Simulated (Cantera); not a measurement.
Predominance diagram of Mg at 1202 °C against the partial pressures of O2 and Cl2 (log10, bar). Source: NASA polynomial tables (part measured, part estimated), evaluated in Cantera. Candidates: Mg(l), MgCl2(l), MgO(s). Only these pure phases compete in this equilibrium. Not in the tables: oxide halides.

```
log p(Cl2) \ log p(O2)
        columns: -28, -26.1, -24.3, -22.4, -20.5, -18.7, -16.8, -14.9, -13.1, -11.2, -9.3, -7.5, -5.6, -3.7, -1.9, 0
      0  A A A A A A A A A A A A A A A B
   -1.9  A A A A A A A A A A A A A B B B
   -3.8  A A A A A A A A A A A B B B B B
   -5.7  A A A A A A A A A B B B B B B B
   -7.6  A A A A A A A B B B B B B B B B
   -9.4  A A A A A B B B B B B B B B B B
  -11.3  A A A B B B B B B B B B B B B B
  -13.2  A B B B B B B B B B B B B B B B
  -15.1  B B B B B B B B B B B B B B B B
    -17  B B B B B B B B B B B B B B B B
```

A: MgCl2(l); B: MgO(s).
